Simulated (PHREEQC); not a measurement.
Part of a PHREEQC output (ion-association model, phreeqc.dat) (species under 1e-09 mol/kgw left out):

```
Initial solution 1.

-----------------------------Solution composition------------------------------

	Elements           Molality       Moles

	F                 2.146e-01   2.146e-01
	Na                2.100e-01   2.100e-01

----------------------------Description of solution----------------------------

                                       pH  =   4.881      Charge balance
                                       pe  =   4.000
    Specific Conductance (µS/cm,  25°C)  = 16340
                        Density (g/cm³)  =   1.00614
                               Volume (L)  =   1.00276
                        Activity of water  =   0.993
                 Ionic strength (mol/kgw)  =   1.986e-01
                       Mass of water (kg)  =   1.000e+00
                 Total alkalinity (eq/kg)  =  -4.600e-03
                       Temperature (°C)  =  25.00
                  Electrical balance (eq)  =   9.588e-14
 Percent error, 100*(Cat-|An|)/(Cat+|An|)  =   0.00
                               Iterations  =   5
                                  Total H  = 1.110170e+02
                                  Total O  = 5.550622e+01

----------------------------Distribution of species----------------------------

                                               Log       Log       Log    mole V
   Species          Molality    Activity  Molality  Activity     Gamma  cm³/mol

   H+              1.648e-05   1.315e-05    -4.783    -4.881    -0.098      0.00
   OH-             1.080e-09   7.643e-10    -8.966    -9.117    -0.150     -3.50
   H2O             5.551e+01   9.930e-01     1.744    -0.003     0.000     18.07
F             2.146e-01
   F-              1.967e-01   1.391e-01    -0.706    -0.857    -0.150     -0.93
   NaF             1.137e-02   1.190e-02    -1.944    -1.924     0.020      7.26
   HF              2.621e-03   2.744e-03    -2.581    -2.562     0.020     12.50
   HF2-            1.962e-03   1.465e-03    -2.707    -2.834    -0.127     22.45
Na            2.100e-01
   Na+             1.986e-01   1.486e-01    -0.702    -0.828    -0.126     -0.93
   NaF             1.137e-02   1.190e-02    -1.944    -1.924     0.020      7.26

------------------------------Saturation indices-------------------------------

  Phase               SI** log IAP   log K(298 K,   1 atm)

  H2(g)           -17.81    -20.91   -3.10  H2
  H2O(g)           -1.51     -0.00    1.50  H2O
  O2(g)           -47.67    -50.56   -2.89  O2

**For a gas, SI = log10(fugacity). Fugacity = pressure * phi / 1 atm.
  For ideal gases, phi = 1.
```

**Question.** What share of the F does its main species hold, and what mean charge does dissolved F carry?

**Answer.** F- holds 92 % of the F; over all its species the charge per F is -0.93.

No solid was allowed to form. Species that the database lacks are ignored. Rows of some solids may be left out of the saturation table. The pe isn't typed and stays at its default of 4, so the indices of metals, sulfur and redox gases mean little.
